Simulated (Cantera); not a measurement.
# Reactions in the system N-O-Sr

Standard-state values (1 bar) from the NASA 1993 polynomials, evaluated with Cantera. Values are per mole of reaction as written; species without (g) are pure solids or liquids, kept so even where they would boil at 1 bar.

NO2(g) + Sr = NO(g) + SrO

| T (K) | ΔH° (kJ) | ΔS° (J/K) | ΔG° (kJ) | log10 K | condensed phases |
|---|---|---|---|---|---|
| 300 | -534.9 | -28.8 | -526.3 | 91.64 | Sr(s), SrO(s) |
| 1523 | -537.4 | -26.7 | -496.7 | 17.04 | Sr(l), SrO(s) |
| 1548 | -537.3 | -26.7 | -496.1 | 16.74 | Sr(l), SrO(s) |
| 1573 | -537.3 | -26.6 | -495.4 | 16.45 | Sr(l), SrO(s) |
| 1598 | -537.2 | -26.6 | -494.7 | 16.17 | Sr(l), SrO(s) |
| 1623 | -537.1 | -26.5 | -494.1 | 15.90 | Sr(l), SrO(s) |
